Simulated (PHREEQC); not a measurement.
PHREEQC input (ion-association model, wateq4f.dat):

```
SOLUTION 1
  temp 25
  units mmol/kgw
  pH 7 charge
  S(6) 7.772
  Al 0.188
  Fe(3) 0.46
END
```

Output (species under 1e-10 mol/kgw left out):

```
Initial solution 1.

-----------------------------Solution composition------------------------------

	Elements           Molality       Moles

	Al                1.880e-04   1.880e-04
	Fe(3)             4.600e-04   4.600e-04
	S(6)              7.772e-03   7.772e-03

----------------------------Description of solution----------------------------

                                       pH  =   2.015      Charge balance
                                       pe  =   4.000
                        Activity of water  =   1.000
                 Ionic strength (mol/kgw)  =   1.614e-02
                       Mass of water (kg)  =   1.000e+00
                 Total alkalinity (eq/kg)  =  -1.452e-02
                       Temperature (°C)  =  25.00
                  Electrical balance (eq)  =   1.041e-17
 Percent error, 100*(Cat-|An|)/(Cat+|An|)  =   0.00
                               Iterations  =  14
                                  Total H  = 1.110261e+02
                                  Total O  = 5.553732e+01

----------------------------Distribution of species----------------------------

                                               Log       Log       Log    mole V
   Species          Molality    Activity  Molality  Activity     Gamma  cm³/mol

   H+              1.077e-02   9.667e-03    -1.968    -2.015    -0.047      0.00
   H2O             5.551e+01   9.997e-01     1.744    -0.000     0.000     18.07
Al            1.880e-04
   AlSO4+          1.378e-04   1.215e-04    -3.861    -3.915    -0.055     (0)
   Al+3            3.848e-05   1.450e-05    -4.415    -4.839    -0.424     (0)
   Al(SO4)2-       1.155e-05   1.018e-05    -4.938    -4.992    -0.055     (0)
   AlHSO4+2        1.729e-07   1.042e-07    -6.762    -6.982    -0.220     (0)
   AlOH+2          2.424e-08   1.489e-08    -7.615    -7.827    -0.212     (0)
Fe(3)         4.600e-04
   FeSO4+          3.799e-04   3.357e-04    -3.420    -3.474    -0.054     (0)
   Fe+3            3.067e-05   1.155e-05    -4.513    -4.937    -0.424     (0)
   Fe(SO4)2-       2.209e-05   1.947e-05    -4.656    -4.711    -0.055     (0)
   FeHSO4+2        1.443e-05   8.691e-06    -4.841    -5.061    -0.220     (0)
   FeOH+2          1.264e-05   7.715e-06    -4.898    -5.113    -0.214     (0)
   Fe(OH)2+        2.984e-07   2.642e-07    -6.525    -6.578    -0.053     (0)
   Fe2(OH)2+4      1.216e-08   1.602e-09    -7.915    -8.795    -0.880     (0)
S(6)          7.772e-03
   SO4-2           4.348e-03   2.650e-03    -2.362    -2.577    -0.215     (0)
   HSO4-           2.824e-03   2.491e-03    -2.549    -2.604    -0.055     (0)
   FeSO4+          3.799e-04   3.357e-04    -3.420    -3.474    -0.054     (0)
   AlSO4+          1.378e-04   1.215e-04    -3.861    -3.915    -0.055     (0)
   Fe(SO4)2-       2.209e-05   1.947e-05    -4.656    -4.711    -0.055     (0)
   FeHSO4+2        1.443e-05   8.691e-06    -4.841    -5.061    -0.220     (0)
   Al(SO4)2-       1.155e-05   1.018e-05    -4.938    -4.992    -0.055     (0)
   AlHSO4+2        1.729e-07   1.042e-07    -6.762    -6.982    -0.220     (0)

------------------------------Saturation indices-------------------------------

  Phase               SI** log IAP   log K(298 K,   1 atm)

  Al(OH)3(a)       -9.59      1.21   10.80  Al(OH)3
  Basaluminite    -24.49     -1.79   22.70  Al4(OH)10SO4
  Boehmite         -7.38      1.21    8.58  AlOOH
  Diaspore         -5.67      1.21    6.88  AlOOH
  Fe(OH)3(a)       -3.78      1.11    4.89  Fe(OH)3
  Gibbsite         -6.90      1.21    8.11  Al(OH)3
  Goethite          2.11      1.11   -1.00  FeOOH
  H2(g)           -12.03    -15.18   -3.15  H2
  H2O(g)           -1.51     -0.00    1.51  H2O
  Hematite          6.22      2.21   -4.01  Fe2O3
  JarositeH        -4.50     -9.89   -5.39  (H3O)Fe3(SO4)2(OH)6
  Jurbanite        -2.17     -5.40   -3.23  AlOHSO4
  Maghemite        -4.17      2.21    6.39  Fe2O3
  O2(g)           -59.13    -62.02   -2.89  O2

**For a gas, SI = log10(fugacity). Fugacity = pressure * phi / 1 atm.
  For ideal gases, phi = 1.
```

No solid was allowed to form. Saturation is exceeded, for instance for Hematite (slow to form), Goethite (slow to form); the values hold only as long as no solid forms. Rows of some solids may be left out of the saturation table. The pe isn't typed and stays at its default of 4, so the indices of metals, sulfur and redox gases mean little.
